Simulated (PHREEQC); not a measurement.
Part of a PHREEQC output (ion-association model, wateq4f.dat) (species under 1e-09 mol/kgw left out):

```
Initial solution 1.

-----------------------------Solution composition------------------------------

	Elements           Molality       Moles

	F                 1.900e-01   1.900e-01
	N(-3)             7.700e-02   7.700e-02
	S(6)              1.200e-02   1.200e-02
	Si                1.800e-02   1.800e-02

----------------------------Description of solution----------------------------

                                       pH  =   2.747      Charge balance
                                       pe  =   4.000
                        Activity of water  =   0.997
                 Ionic strength (mol/kgw)  =   1.025e-01
                       Mass of water (kg)  =   1.000e+00
                 Total alkalinity (eq/kg)  =  -1.370e-01
                       Temperature (°C)  =  50.00
                  Electrical balance (eq)  =   2.826e-13
 Percent error, 100*(Cat-|An|)/(Cat+|An|)  =   0.00
                               Iterations  =   9
                                  Total H  = 1.113854e+02
                                  Total O  = 5.555422e+01

----------------------------Distribution of species----------------------------

                                               Log       Log       Log    mole V
   Species          Molality    Activity  Molality  Activity     Gamma  cm³/mol

   H+              2.189e-03   1.790e-03    -2.660    -2.747    -0.087      0.00
   H2O             5.551e+01   9.969e-01     1.744    -0.001     0.000     18.23
F             1.900e-01
   HF              5.215e-02   5.340e-02    -1.283    -1.272     0.010     (0)
   SiF6-2          1.800e-02   6.434e-03    -1.745    -2.192    -0.447     (0)
   F-              1.654e-02   1.241e-02    -1.781    -1.906    -0.125     (0)
   HF2-            3.830e-03   2.874e-03    -2.417    -2.541    -0.125     (0)
   H2F2            2.826e-03   2.893e-03    -2.549    -2.539     0.010     (0)
N(-3)         7.700e-02
   NH4+            7.427e-02   5.723e-02    -1.129    -1.242    -0.113     (0)
   NH4SO4-         2.731e-03   2.112e-03    -2.564    -2.675    -0.112     (0)
   NH3             9.240e-08   9.240e-08    -7.034    -7.034     0.000     (0)
S(6)          1.200e-02
   SO4-2           8.089e-03   2.864e-03    -2.092    -2.543    -0.451     (0)
   NH4SO4-         2.731e-03   2.112e-03    -2.564    -2.675    -0.112     (0)
   HSO4-           1.180e-03   9.038e-04    -2.928    -3.044    -0.116     (0)
Si            1.800e-02
   SiF6-2          1.800e-02   6.434e-03    -1.745    -2.192    -0.447     (0)

------------------------------Saturation indices-------------------------------

  Phase               SI** log IAP   log K(323 K,   1 atm)

  Chalcedony       -5.74     -9.03   -3.28  SiO2
  Cristobalite     -5.75     -9.03   -3.28  SiO2
  H2(g)           -13.49    -16.74   -3.25  H2
  H2O(g)           -0.91     -0.00    0.91  H2O
  NH3(g)           -8.34     -7.03    1.31  NH3
  O2(g)           -48.42    -51.45   -3.03  O2
  Quartz           -5.39     -9.03   -3.64  SiO2
  Silicagel        -6.26     -9.03   -2.77  SiO2
  SiO2(a)          -6.50     -9.03   -2.52  SiO2

**For a gas, SI = log10(fugacity). Fugacity = pressure * phi / 1 atm.
  For ideal gases, phi = 1.
```

**Question.** What share of the S does its main species hold, and what mean charge does dissolved S carry?

**Answer.** SO4-2 holds 67 % of the S; over all its species the charge per S is -1.67.

Precipitation was switched off in this run. Species that the database lacks are ignored. Constants without temperature data keep their 25 °C values here. SiF6-2 is the database's only silicon fluoride. Rows of some solids may be left out of the saturation table. The pe isn't typed and stays at its default of 4, so the indices of metals, sulfur and redox gases mean little. Solids whose constants lack an enthalpy keep their 25 °C log K in the table.
